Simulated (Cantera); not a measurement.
Predominance diagram of Al at 900 K against the partial pressures of O2 and N2 (log10, bar). Cantera with NASA thermochemical tables; ideal gases at 1 bar, condensed phases pure. Candidates: Al(s), AlN(s), Al2O3(s). Only these pure phases compete in this equilibrium. 

```
log p(N2) \ log p(O2)
        columns: -47, -44.5, -41.9, -39.4, -36.9, -34.4, -31.8, -29.3, -26.8, -24.3, -21.7, -19.2, -16.7, -14.2, -11.6, -9.1, -6.6, -4.1, -1.5, 1
      1  A A A A A B B B B B B B B B B B B B B B
   -0.9  A A A A B B B B B B B B B B B B B B B B
   -2.8  A A A A B B B B B B B B B B B B B B B B
   -4.7  A A A B B B B B B B B B B B B B B B B B
   -6.6  A A A B B B B B B B B B B B B B B B B B
   -8.5  A A B B B B B B B B B B B B B B B B B B
  -10.4  A A B B B B B B B B B B B B B B B B B B
  -12.3  A B B B B B B B B B B B B B B B B B B B
  -14.2  A B B B B B B B B B B B B B B B B B B B
  -16.1  B B B B B B B B B B B B B B B B B B B B
    -18  B B B B B B B B B B B B B B B B B B B B
```

A: AlN(s); B: Al2O3(s).
